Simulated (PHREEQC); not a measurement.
Consider water at 46 °C with 18 mmol/kgw NH4HF2, 53 mmol/kgw H2SiF6 and 1.4 mmol/kgw H2SO4. Closed to the air; pH follows from the charge balance.

Computed with PHREEQC (ion-association model with the Debye-Hückel limiting law, phreeqc.dat).

**Question.** Give the saturation index SI = log(IAP/K) of Chalcedony (SiO2), SiO2(a) (SiO2), Quartz (SiO2), before anything precipitates. Which could form?

**Answer.** Chalcedony -1.93; SiO2(a) -2.71; Quartz -1.56. All of them are undersaturated. (pH 1.26.)

Constants without temperature data keep their 25 °C values here. SiF6-2 is the database's only silicon fluoride.

A positive SI says that a solid can form, not how fast.
